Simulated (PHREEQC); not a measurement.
1 kg of water holding 0.44 mol/kgw H3BO3 and 0.42 mol/kgw MgCl2 is evaporated at 25 °C; the solids stay in contact with the brine. The system is closed to CO2. Solids allowed: Bischofite, Brucite, Boric_acid,s, MgCl2_4H2O. Others were left out.

The numbers come from PHREEQC with the Pitzer model, pitzer.dat.

```json
[
 {"water left (kg)": "1", "ionic strength": "1.26", "water activity": "0.970", "Boric_acid,s (mol)": "0", "Bischofite (mol)": "0", "Cl in solution (mol/kgw)": "0.840", "Mg in solution (mol/kgw)": "0.420", "B in solution (mol/kgw)": "0.440", "pH": "3.88"},
 {"water left (kg)": "0.8219", "ionic strength": "1.53", "water activity": "0.963", "Boric_acid,s (mol)": "0", "Bischofite (mol)": "0", "Cl in solution (mol/kgw)": "1.02", "Mg in solution (mol/kgw)": "0.511", "B in solution (mol/kgw)": "0.535", "pH": "3.69"},
 {"water left (kg)": "0.6755", "ionic strength": "1.87", "water activity": "0.954", "Boric_acid,s (mol)": "0", "Bischofite (mol)": "0", "Cl in solution (mol/kgw)": "1.24", "Mg in solution (mol/kgw)": "0.622", "B in solution (mol/kgw)": "0.651", "pH": "3.49"},
 {"water left (kg)": "0.5552", "ionic strength": "2.27", "water activity": "0.944", "Boric_acid,s (mol)": "0.0460", "Bischofite (mol)": "0", "Cl in solution (mol/kgw)": "1.51", "Mg in solution (mol/kgw)": "0.756", "B in solution (mol/kgw)": "0.710", "pH": "3.35"},
 {"water left (kg)": "0.375", "ionic strength": "3.36", "water activity": "0.918", "Boric_acid,s (mol)": "0.207", "Bischofite (mol)": "0", "Cl in solution (mol/kgw)": "2.24", "Mg in solution (mol/kgw)": "1.12", "B in solution (mol/kgw)": "0.622", "pH": "3.24"},
 {"water left (kg)": "0.3082", "ionic strength": "4.09", "water activity": "0.898", "Boric_acid,s (mol)": "0.265", "Bischofite (mol)": "0", "Cl in solution (mol/kgw)": "2.73", "Mg in solution (mol/kgw)": "1.36", "B in solution (mol/kgw)": "0.569", "pH": "3.16"},
 {"water left (kg)": "0.2533", "ionic strength": "4.97", "water activity": "0.871", "Boric_acid,s (mol)": "0.311", "Bischofite (mol)": "0", "Cl in solution (mol/kgw)": "3.32", "Mg in solution (mol/kgw)": "1.66", "B in solution (mol/kgw)": "0.511", "pH": "3.07"},
 {"water left (kg)": "0.2082", "ionic strength": "6.05", "water activity": "0.834", "Boric_acid,s (mol)": "0.347", "Bischofite (mol)": "0", "Cl in solution (mol/kgw)": "4.03", "Mg in solution (mol/kgw)": "2.02", "B in solution (mol/kgw)": "0.448", "pH": "2.94"},
 {"water left (kg)": "0.1711", "ionic strength": "7.36", "water activity": "0.783", "Boric_acid,s (mol)": "0.375", "Bischofite (mol)": "0", "Cl in solution (mol/kgw)": "4.91", "Mg in solution (mol/kgw)": "2.45", "B in solution (mol/kgw)": "0.382", "pH": "2.78"},
 {"water left (kg)": "0.1407", "ionic strength": "8.96", "water activity": "0.714", "Boric_acid,s (mol)": "0.396", "Bischofite (mol)": "0", "Cl in solution (mol/kgw)": "5.97", "Mg in solution (mol/kgw)": "2.99", "B in solution (mol/kgw)": "0.315", "pH": "2.57"},
 {"water left (kg)": "0.09502", "ionic strength": "13.3", "water activity": "0.510", "Boric_acid,s (mol)": "0.422", "Bischofite (mol)": "0", "Cl in solution (mol/kgw)": "8.84", "Mg in solution (mol/kgw)": "4.42", "B in solution (mol/kgw)": "0.187", "pH": "1.90"},
 {"water left (kg)": "0.07808", "ionic strength": "16.1", "water activity": "0.376", "Boric_acid,s (mol)": "0.430", "Bischofite (mol)": "0", "Cl in solution (mol/kgw)": "10.8", "Mg in solution (mol/kgw)": "5.38", "B in solution (mol/kgw)": "0.132", "pH": "1.40"},
 {"water left (kg)": "0.05093", "ionic strength": "17.5", "water activity": "0.318", "Boric_acid,s (mol)": "0.434", "Bischofite (mol)": "0.123", "Cl in solution (mol/kgw)": "11.7", "Mg in solution (mol/kgw)": "5.84", "B in solution (mol/kgw)": "0.112", "pH": "1.14"},
 {"water left (kg)": "0.01994", "ionic strength": "17.5", "water activity": "0.318", "Boric_acid,s (mol)": "0.438", "Bischofite (mol)": "0.304", "Cl in solution (mol/kgw)": "11.7", "Mg in solution (mol/kgw)": "5.84", "B in solution (mol/kgw)": "0.112", "pH": "1.14"}
]
```

Boric_acid,s from water left = 0.5552 kg (pH 3.35); Bischofite from water left = 0.05093 kg (pH 1.14).
